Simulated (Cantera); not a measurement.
Mixture: C2H4 : O2 : N2 = 1 : 1.67 : 6.27 (molar parts), equivalence ratio 1.8, at 22500 Torr, adiabatic and at constant volume. Ignition delay is the time to a rise of 400 K.

Model: GRI-Mech 3.0 (53 species, 325 reactions), integrated in Cantera. GRI-Mech 3.0 was tuned for natural gas; its chemistry of ethylene as a main component is partial and can be far from experiment. The pressure lies above the range GRI-Mech 3.0 was tuned for (to about 10 atm).

Problem. What does this change do: pressure from 22500 Torr to 1350 Torr?

Solution. 
| quantity | before | after |
|---|---|---|
| delay at 1300 K | 0.113 ms | 78.7 µs |
| delay at 1375 K | 26.8 µs | 34.5 µs |
| delay at 1450 K | 7.66 µs | 20.4 µs |
| delay at 1525 K | 2.77 µs | 13.9 µs |
| delay at 1600 K | 1.36 µs | 10.2 µs |
| delay at 1675 K | 0.829 µs | 7.86 µs |
| apparent activation energy between 1525 and 1675 K | 170 kJ/mol | 80 kJ/mol |
